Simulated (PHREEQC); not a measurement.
0.82 mol of Quartz (SiO2) reacts with 1 kg of water at 25 °C by the database's rate law, with 85 m² per mol, salt factor 1. O2 is buffered at 0.21 atm. The system is closed to CO2. No other solid was allowed to form.

The numbers come from PHREEQC with the ion-association model, phreeqc.dat.

```csv
time (s),pH,dissolved Si (mol/kgw),SI of Quartz
1250000,6.99,1.75e-6,-1.78
2500000,6.99,3.48e-6,-1.48
3750000,6.98,5.18e-6,-1.31
5000000,6.98,6.84e-6,-1.18
6250000,6.97,8.48e-6,-1.09
7500000,6.97,1.01e-5,-1.02
8750000,6.96,1.17e-5,-0.95
1.00e7,6.96,1.32e-5,-0.90
1.12e7,6.96,1.48e-5,-0.85
1.25e7,6.95,1.63e-5,-0.81
1.38e7,6.95,1.78e-5,-0.77
1.50e7,6.94,1.92e-5,-0.74
1.62e7,6.94,2.06e-5,-0.71
1.75e7,6.94,2.21e-5,-0.68
1.88e7,6.93,2.34e-5,-0.65
2.00e7,6.93,2.48e-5,-0.63
```
